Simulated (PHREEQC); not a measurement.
PHREEQC input (ion-association model, phreeqc.dat):

```
SOLUTION 1
  temp 80
  units mmol/kgw
  pH 7 charge
  Cl 10
  Pb 5
  S(6) 6.4
  Na 12.8
END
```

Output (species under 1e-08 mol/kgw left out):

```
Initial solution 1.

-----------------------------Solution composition------------------------------

	Elements           Molality       Moles

	Cl                1.000e-02   1.000e-02
	Na                1.280e-02   1.280e-02
	Pb                5.000e-03   5.000e-03
	S(6)              6.400e-03   6.400e-03

----------------------------Description of solution----------------------------

                                       pH  =   5.447      Charge balance
                                       pe  =   4.000
    Specific Conductance (µS/cm,  80°C)  = 5018
                        Density (g/cm³)  =   0.97382
                               Volume (L)  =   1.02924
                        Activity of water  =   0.999
                 Ionic strength (mol/kgw)  =   2.516e-02
                       Mass of water (kg)  =   1.000e+00
                 Total alkalinity (eq/kg)  =   4.585e-14
                       Temperature (°C)  =  80.00
                  Electrical balance (eq)  =   3.777e-12
 Percent error, 100*(Cat-|An|)/(Cat+|An|)  =   0.00
                               Iterations  =   9
                                  Total H  = 1.110124e+02
                                  Total O  = 5.553182e+01

----------------------------Distribution of species----------------------------

                                               Log       Log       Log    mole V
   Species          Molality    Activity  Molality  Activity     Gamma  cm³/mol

   H+              4.115e-06   3.575e-06    -5.386    -5.447    -0.061      0.00
   OH-             8.590e-08   7.206e-08    -7.066    -7.142    -0.076     -4.43
   H2O             5.551e+01   9.995e-01     1.744    -0.000     0.000     18.54
Cl            1.000e-02
   Cl-             8.757e-03   7.361e-03    -2.058    -2.133    -0.075     17.55
   PbCl+           1.233e-03   1.040e-03    -2.909    -2.983    -0.074      9.12
   PbCl2           5.068e-06   5.098e-06    -5.295    -5.293     0.003     37.49
   PbCl3-          4.706e-08   3.970e-08    -7.327    -7.401    -0.074     69.20
Na            1.280e-02
   Na+             1.260e-02   1.067e-02    -1.900    -1.972    -0.072      0.26
   NaSO4-          2.015e-04   1.714e-04    -3.696    -3.766    -0.070     10.35
Pb            5.000e-03
   Pb+2            2.217e-03   1.123e-03    -2.654    -2.950    -0.296    -16.20
   PbSO4           1.499e-03   1.507e-03    -2.824    -2.822     0.003     (0)
   PbCl+           1.233e-03   1.040e-03    -2.909    -2.983    -0.074      9.12
   Pb(SO4)2-2      3.731e-05   1.889e-05    -4.428    -4.724    -0.296     (0)
   PbOH+           7.254e-06   6.119e-06    -5.139    -5.213    -0.074     (0)
   PbCl2           5.068e-06   5.098e-06    -5.295    -5.293     0.003     37.49
   Pb2OH+3         7.109e-07   1.538e-07    -6.148    -6.813    -0.665     (0)
   PbCl3-          4.706e-08   3.970e-08    -7.327    -7.401    -0.074     69.20
   Pb3(OH)4+2      2.383e-08   1.207e-08    -7.623    -7.918    -0.296     (0)
S(6)          6.400e-03
   SO4-2           4.621e-03   2.388e-03    -2.335    -2.622    -0.287     15.77
   PbSO4           1.499e-03   1.507e-03    -2.824    -2.822     0.003     (0)
   NaSO4-          2.015e-04   1.714e-04    -3.696    -3.766    -0.070     10.35
   Pb(SO4)2-2      3.731e-05   1.889e-05    -4.428    -4.724    -0.296     (0)
   HSO4-           4.032e-06   3.401e-06    -5.394    -5.468    -0.074     41.46

------------------------------Saturation indices-------------------------------

  Phase               SI** log IAP   log K(353 K,   1 atm)

  Anglesite         1.97     -5.57   -7.54  PbSO4
  H2(g)           -19.12    -22.24   -3.13  H2
  H2O(g)           -0.33     -0.00    0.33  H2O
  Halite           -5.71     -4.11    1.61  NaCl
  O2(g)           -29.80    -32.91   -3.11  O2
  Pb(OH)2           1.39      7.94    6.55  Pb(OH)2

**For a gas, SI = log10(fugacity). Fugacity = pressure * phi / 1 atm.
  For ideal gases, phi = 1.
```

Precipitation was switched off in this run. Saturation is exceeded, for instance for Anglesite, Pb(OH)2; the values hold only as long as no solid forms. Complexes and solids missing from the database can't appear. At this temperature some constants are extrapolated from 25 °C, and those without enthalpy data are left unchanged. Rows of some solids may be left out of the saturation table. The pe isn't typed and stays at its default of 4, so the indices of metals, sulfur and redox gases mean little. The printed conductance leaves out ions that have no diffusion coefficient in the database. Solids whose constants lack an enthalpy keep their 25 °C log K in the table.
